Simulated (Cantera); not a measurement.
Feed: 1 mol Si, 0.75 mol CO2, 4.5 mol N2, at 1700 K and 9.00 Torr.

Equilibrium computed with Cantera from the NASA thermochemical tables; the gas is ideal and each condensed phase is pure. Candidate condensed phases: C, Si, SiC, SiO2, Si2N2O, Si3N4; 34 gas species. Equilibrium is a limit: real reactors are often held back by kinetics, nucleation or transport.

Base state: N2 0.773, CO 0.136, SiO 0.0909 (mole fractions); condensed: Si2N2O(s).

What changes in the equilibrium state with this change: Si replaced by SiC?


```
species         before   after
--------------  ------  ------
N2               0.773   0.767
CO               0.136   0.218
SiO             0.0909  0.0145
Si2N2O(s), mol   0.250   0.196
SiC(s), mol          0   0.527
```
Mutual solubility and eutectic melting of coexisting phases are not modelled.
